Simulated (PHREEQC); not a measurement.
PHREEQC input (ion-association model, wateq4f.dat):

```
SOLUTION 1
  temp 20
  units mol/kgw
  pH 7 charge
  F 0.00056
  Si 2e-05
  N(-3) 4e-05
  B 1.5e-05
  Cl 0.0071
END
```

Output (species under 1e-10 mol/kgw left out):

```
Initial solution 1.

-----------------------------Solution composition------------------------------

	Elements           Molality       Moles

	B                 1.500e-05   1.500e-05
	Cl                7.100e-03   7.100e-03
	F                 5.600e-04   5.600e-04
	N(-3)             4.000e-05   4.000e-05
	Si                2.000e-05   2.000e-05

----------------------------Description of solution----------------------------

                                       pH  =   2.182      Charge balance
                                       pe  =   4.000
                        Activity of water  =   1.000
                 Ionic strength (mol/kgw)  =   7.161e-03
                       Mass of water (kg)  =   1.000e+00
                 Total alkalinity (eq/kg)  =  -7.620e-03
                       Temperature (°C)  =  20.00
                  Electrical balance (eq)  =  -3.213e-16
 Percent error, 100*(Cat-|An|)/(Cat+|An|)  =  -0.00
                               Iterations  =  10
                                  Total H  = 1.110203e+02
                                  Total O  = 5.550634e+01

----------------------------Distribution of species----------------------------

                                               Log       Log       Log    mole V
   Species          Molality    Activity  Molality  Activity     Gamma  cm³/mol

   H+              7.121e-03   6.581e-03    -2.147    -2.182    -0.034      0.00
   H2O             5.551e+01   9.997e-01     1.744    -0.000     0.000     18.05
B             1.500e-05
   H3BO3           1.497e-05   1.500e-05    -4.825    -4.824     0.001     (0)
   BF2(OH)2-       1.344e-08   1.226e-08    -7.872    -7.912    -0.040     (0)
   BF4-            8.763e-09   7.991e-09    -8.057    -8.097    -0.040     (0)
   BF3OH-          5.878e-09   5.361e-09    -8.231    -8.271    -0.040     (0)
   BF(OH)3-        3.428e-10   3.126e-10    -9.465    -9.505    -0.040     (0)
Cl            7.100e-03
   Cl-             7.100e-03   6.492e-03    -2.149    -2.188    -0.039     (0)
F             5.600e-04
   HF              4.977e-04   4.985e-04    -3.303    -3.302     0.001     (0)
   F-              6.041e-05   5.522e-05    -4.219    -4.258    -0.039     (0)
   H2F2            7.727e-07   7.740e-07    -6.112    -6.111     0.001     (0)
   HF2-            1.108e-07   1.013e-07    -6.955    -6.994    -0.039     (0)
   BF2(OH)2-       1.344e-08   1.226e-08    -7.872    -7.912    -0.040     (0)
   BF4-            8.763e-09   7.991e-09    -8.057    -8.097    -0.040     (0)
   BF3OH-          5.878e-09   5.361e-09    -8.231    -8.271    -0.040     (0)
   SiF6-2          3.643e-09   2.577e-09    -8.439    -8.589    -0.150     (0)
   BF(OH)3-        3.428e-10   3.126e-10    -9.465    -9.505    -0.040     (0)
N(-3)         4.000e-05
   NH4+            4.000e-05   3.662e-05    -4.398    -4.436    -0.038     (0)
Si            2.000e-05
   H4SiO4          2.000e-05   2.003e-05    -4.699    -4.698     0.001     (0)
   SiF6-2          3.643e-09   2.577e-09    -8.439    -8.589    -0.150     (0)

------------------------------Saturation indices-------------------------------

  Phase               SI** log IAP   log K(293 K,   1 atm)

  Chalcedony       -1.09     -4.70   -3.61  SiO2
  Cristobalite     -1.04     -4.70   -3.66  SiO2
  H2(g)           -12.36    -15.49   -3.13  H2
  H2O(g)           -1.64     -0.00    1.64  H2O
  NH3(g)          -13.53    -11.65    1.87  NH3
  O2(g)           -60.18    -63.04   -2.85  O2
  Quartz           -0.64     -4.70   -4.06  SiO2
  Silicagel        -1.62     -4.70   -3.07  SiO2
  SiO2(a)          -1.94     -4.70   -2.75  SiO2

**For a gas, SI = log10(fugacity). Fugacity = pressure * phi / 1 atm.
  For ideal gases, phi = 1.
```

No solid was allowed to form. SiF6-2 is the database's only silicon fluoride. Real BF4- forms and hydrolyses slowly; the run takes it at equilibrium. Rows of some solids may be left out of the saturation table. The pe isn't typed and stays at its default of 4, so the indices of metals, sulfur and redox gases mean little.
